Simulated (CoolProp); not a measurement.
A single-stage vapour-compression cycle with the fluid: evaporating at 267.15 K (dew point), condensing at 306.15 K (bubble point), superheat 10 K, subcooling 0 K, compressor efficiency 0.6, no pressure losses. The same conditions are run with several fluids, on thermodynamics alone (safety and materials aside).

The numbers come from the reference Helmholtz-energy equation of state of each fluid (ammonia: Gao 2020; n-perfluoropentane: Gao 2022; R245ca: Zhou 2016; vinyl chloride: Thol 2022; dimethyl ether: Wu 2011; R1234yf: Lemmon 2022) in CoolProp.

| fluid | cooling COP | pressure ratio | discharge temperature (K) | refrigerating effect (kJ/kg) | volumetric capacity (kJ/m³) |
|---|---|---|---|---|---|
| ammonia | 3.42 | 3.74 | 426.7 | 1120 | 2980 |
| n-perfluoropentane | 3.16 | 5.16 | 306.2 | 68.0 | 194 |
| R245ca | 3.55 | 5.34 | 334.1 | 177 | 264 |
| vinyl chloride | 3.58 | 3.60 | 372.6 | 298 | 1160 |
| dimethyl ether | 3.51 | 3.44 | 352.1 | 364 | 1650 |
| R1234yf | 3.28 | 3.31 | 327.0 | 124 | 1700 |

The compression ends wet for: n-perfluoropentane.
